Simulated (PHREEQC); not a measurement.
# Hard or scaling water

Dissolve 0.00047 mol/kgw CaSO4, 0.016 mol/kgw CO2 and 0.29 mol/kgw NaCl at 25 °C. Closed to the air; pH follows from the charge balance.

Computed with PHREEQC (Pitzer model, pitzer.dat).

### Question
Give the saturation index SI = log(IAP/K) of Mirabilite (Na2SO4:10H2O), Gypsum (CaSO4:2H2O), Halite (NaCl), before anything precipitates. Which could form?

### Answer
Mirabilite -4.24; Gypsum -3.39; Halite -2.95. All of them are undersaturated. (pH 4.06.)

A positive SI says that a solid can form, not how fast.
